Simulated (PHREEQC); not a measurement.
**Ultrapure water in contact with air or piping**

Model water analysis in mmol/kgw, 25 °C, pH 5.69, pe 1.3:

```json
[
 {"constituent": "Na", "mmol/kgw": "0.000806"},
 {"constituent": "K", "mmol/kgw": "1.88e-09"},
 {"constituent": "Ca", "mmol/kgw": "0.000386"},
 {"constituent": "Mg", "mmol/kgw": "0.000649"},
 {"constituent": "Cl", "mmol/kgw": "0.000225"},
 {"constituent": "S(6)", "mmol/kgw": "0.000324"},
 {"constituent": "Alkalinity (meq/kgw)", "mmol/kgw": "0.00197"},
 {"constituent": "B", "mmol/kgw": "9.35e-07"},
 {"constituent": "N(-3)", "mmol/kgw": "7.93e-06"},
 {"constituent": "Si", "mmol/kgw": "1.53e-05"},
 {"constituent": "Br", "mmol/kgw": "6.8e-05"},
 {"constituent": "Fe(2)", "mmol/kgw": "1.32e-05"},
 {"constituent": "Ba", "mmol/kgw": "6.32e-05"}
]
```

Cl is adjusted to close the charge balance.
Valence states are taken as typed.

All values are PHREEQC results (ion-association model, phreeqc.dat), not measurements.

Each row changes one thing in this solution. Precipitation was switched off in this run.

| case | ionic strength (mol/kgw) | CO2 (mol/kgw) | HCO3- (mol/kgw) | CO3-2 (mol/kgw) | HSO4- (mol/kgw) | MgSO4 (mol/kgw) | SI of Quartz (SiO2) | SI of Barite (BaSO4) |
|---|---|---|---|---|---|---|---|---|
| as made | 6.52e-6 | 1.84e-5 | 4.01e-6 | 9.30e-11 | 6.37e-11 | 4.81e-11 | -3.83 | -3.86 |
| pH from 5.69 to 5.5 at the same alkalinity | 7.64e-6 | 3.64e-5 | 5.14e-6 | 7.70e-11 | 9.86e-11 | 4.80e-11 | -3.83 | -3.86 |
| Alkalinity from 0.00197 to 0.000985 mmol/kgw | 6.52e-6 | 1.39e-5 | 3.03e-6 | 7.02e-11 | 6.37e-11 | 4.81e-11 | -3.83 | -3.86 |
| all concentrations times 3 at the same typed pH | 1.55e-5 | 3.64e-5 | 7.96e-6 | 1.85e-10 | 1.90e-10 | 4.28e-10 | -3.36 | -2.91 |
| temperature from 25 to 75 °C at the same typed pH | 6.52e-6 | 1.67e-5 | 3.92e-6 | 1.45e-10 | 2.26e-10 | 1.44e-10 | -4.47 | -4.18 |

At this temperature some constants are extrapolated from 25 °C, and those without enthalpy data are left unchanged.
